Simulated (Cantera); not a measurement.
Cantera run, input and output.

```python
import numpy as np
import cantera as ct

gas = ct.Solution("gri30.yaml")
gas.TPX = 300, 200000, {'C2H6': 1, 'O2': 2.5, 'N2': 9.4}
flame = ct.FreeFlame(gas, width=0.025)
flame.set_refine_criteria(ratio=3, slope=0.08, curve=0.16)
flame.transport_model = "mixture-averaged"
flame.solve(loglevel=0, auto=True)
z, T = flame.grid, flame.T
thick = (T[-1] - T[0]) / np.gradient(T, z).max()
show = ['C2H6', 'O2', 'N2O', 'NO', 'CO2', 'C2H']
print(f"laminar burning velocity  {flame.velocity[0] * 100:.3f} cm/s")
print(f"burnt temperature         {T[-1]:.1f} K")
print(f"thermal thickness         {thick * 1e3:.4f} mm")
print(f"grid points               {len(z)}")
z0 = z[flame.heat_release_rate.argmax()]
print(f"{'z/mm':>9s}{'T/K':>9s}{'u/(m/s)':>9s}" + "".join(f"{s:>11s}" for s in show))
rows = []
for k in (-3, -2, -1.5, -1, -0.5, -0.25, 0, 0.25, 0.5, 1, 2, 4, 8):
    zz = z0 + k * thick
    rows.append([k * thick, np.interp(zz, z, T), np.interp(zz, z, flame.velocity),
                 *(np.interp(zz, z, flame.X[gas.species_index(s)]) for s in show)])
    print(f"{rows[-1][0] * 1e3:9.3f}{rows[-1][1]:9.1f}{rows[-1][2]:9.3f}" + "".join(f"{x:11.3e}" for x in rows[-1][3:]))
```

Result:

```
laminar burning velocity  20.426 cm/s
burnt temperature         2030.9 K
thermal thickness         0.3398 mm
grid points               144
     z/mm      T/K  u/(m/s)       C2H6         O2        N2O         NO        CO2        C2H
   -1.019    300.1    0.205  7.739e-02  1.934e-01  1.148e-13  1.244e-11  8.785e-08  2.873e-35
   -0.680    302.6    0.207  7.705e-02  1.924e-01  5.904e-12  3.520e-10  4.427e-06  2.143e-30
   -0.510    317.5    0.219  7.642e-02  1.902e-01  6.455e-11  2.893e-09  4.779e-05  2.694e-27
   -0.340    433.0    0.304  7.286e-02  1.787e-01  9.884e-10  5.326e-08  7.179e-04  2.524e-21
   -0.170    933.4    0.681  4.849e-02  1.271e-01  9.626e-09  2.140e-06  6.863e-03  8.043e-12
   -0.085   1347.3    1.010  1.987e-02  7.956e-02  2.103e-08  7.676e-06  1.508e-02  1.366e-08
    0.000   1722.1    1.318  1.250e-03  3.303e-02  3.186e-08  1.464e-05  2.671e-02  8.831e-07
    0.085   1905.5    1.463  1.177e-05  9.726e-03  2.678e-08  2.539e-05  3.714e-02  2.082e-06
    0.170   1967.0    1.508  6.726e-07  2.679e-03  1.818e-08  3.634e-05  4.370e-02  1.183e-06
    0.340   1998.8    1.528  2.001e-08  2.711e-04  1.088e-08  5.086e-05  4.937e-02  3.030e-07
    0.680   2012.3    1.537  4.378e-10  2.630e-05  7.763e-09  6.468e-05  5.176e-02  4.452e-08
    1.359   2020.3    1.542  6.590e-12  9.909e-06  6.194e-09  7.573e-05  5.208e-02  4.019e-09
    2.718   2025.7    1.546  1.483e-13  3.965e-06  5.381e-09  8.231e-05  5.197e-02  3.630e-10
```

Cantera simulation using GRI-Mech 3.0 (53 species, 325 reactions); the numbers are that mechanism's predictions, not measurements. Burning velocities carry a grid error of a few per cent, more on coarse grids.
